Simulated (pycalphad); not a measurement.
CALPHAD calculation (pycalphad, COST 507 light-alloy database (1999)), 1 atm. The database dates from 1999; later assessments differ in places, in temperatures and in the compounds included. Amounts are mole fractions of atoms.

Task: Give the equilibrium state of Al-11.35Si-4.301C (wt.%) at 875 K.

Result: 
```
T = 875.00 K, P = 101325 Pa, N = 1 mol of atoms
G = -37469 J/mol, H = 19102 J/mol, S = 64.65 J/(mol K)  (SER reference)
chemical potentials (J/mol): Al -34623, Si -27494, C -73574
phase             fraction      x(Al)      x(Si)       x(C)
LIQUID              0.7928     0.8980     0.1020   4.49e-11
AL4SIC4             0.2072     0.4444     0.1111     0.4444
```

Task: Give the equilibrium state of Al-11.35Si-4.301C (wt.%) at 575 K.

Result: 
```
T = 575.00 K, P = 101325 Pa, N = 1 mol of atoms
G = -23255 J/mol, H = -335 J/mol, S = 39.86 J/(mol K)  (SER reference)
chemical potentials (J/mol): Al -18844, Si -12999, C -73330
phase             fraction      x(Al)      x(Si)       x(C)
FCC_A1              0.6992     0.9994    0.00059      1e-14
AL8SIC7             0.2105     0.5000     0.0625     0.4375
DIAMOND_A4          0.0903   4.26e-10     1.0000      1e-14
```

Database names, with the compositions (at.%) that they take in these runs: AL8SIC7: Al 50 C 44 Si 6; AL4SIC4: Al 44 C 44 Si 11. FCC_A1 is fcc; DIAMOND_A4 is diamond (Si).
